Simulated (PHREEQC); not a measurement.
PHREEQC input (ion-association model, wateq4f.dat):

```
SOLUTION_SPECIES
  PO4-3 + 3H+ = H3PO4  # constants of phreeqc.dat
    -log_k 21.721
    -delta_h -10.1 kJ
SOLUTION 1
  temp 20
  units mmol/kgw
  pH 7 charge
  P 2.232
  K 2.264
END
```

Output (species under 1e-08 mol/kgw left out):

```
Initial solution 1.

-----------------------------Solution composition------------------------------

	Elements           Molality       Moles

	K                 2.264e-03   2.264e-03
	P                 2.232e-03   2.232e-03

----------------------------Description of solution----------------------------

                                       pH  =   5.383      Charge balance
                                       pe  =   4.000
                        Activity of water  =   1.000
                 Ionic strength (mol/kgw)  =   2.306e-03
                       Mass of water (kg)  =   1.000e+00
                 Total alkalinity (eq/kg)  =   3.200e-05
                       Temperature (°C)  =  20.00
                  Electrical balance (eq)  =  -5.484e-12
 Percent error, 100*(Cat-|An|)/(Cat+|An|)  =  -0.00
                               Iterations  =   8
                                  Total H  = 1.110169e+02
                                  Total O  = 5.551514e+01

----------------------------Distribution of species----------------------------

                                               Log       Log       Log    mole V
   Species          Molality    Activity  Molality  Activity     Gamma  cm³/mol

   H+              4.343e-06   4.135e-06    -5.362    -5.383    -0.021      0.00
   H2O             5.551e+01   9.999e-01     1.744    -0.000     0.000     18.05
K             2.264e-03
   K+              2.264e-03   2.147e-03    -2.645    -2.668    -0.023     (0)
   KHPO4-          1.340e-07   1.273e-07    -6.873    -6.895    -0.022     (0)
P             2.232e-03
   H2PO4-          2.193e-03   2.083e-03    -2.659    -2.681    -0.022     (0)
   HPO4-2          3.740e-05   3.040e-05    -4.427    -4.517    -0.090     (0)
   H3PO4           1.193e-06   1.194e-06    -5.923    -5.923     0.000     (0)
   KHPO4-          1.340e-07   1.273e-07    -6.873    -6.895    -0.022     (0)

------------------------------Saturation indices-------------------------------

  Phase               SI** log IAP   log K(293 K,   1 atm)

  H2(g)           -18.77    -21.89   -3.13  H2
  H2O(g)           -1.64     -0.00    1.64  H2O
  O2(g)           -47.38    -50.23   -2.85  O2

**For a gas, SI = log10(fugacity). Fugacity = pressure * phi / 1 atm.
  For ideal gases, phi = 1.
```

This is a speciation only: nothing precipitates in the calculation. H3PO4, which wateq4f.dat lacks, is added to it with the constant of phreeqc.dat. Rows of some solids may be left out of the saturation table. The pe isn't typed and stays at its default of 4, so the indices of metals, sulfur and redox gases mean little.
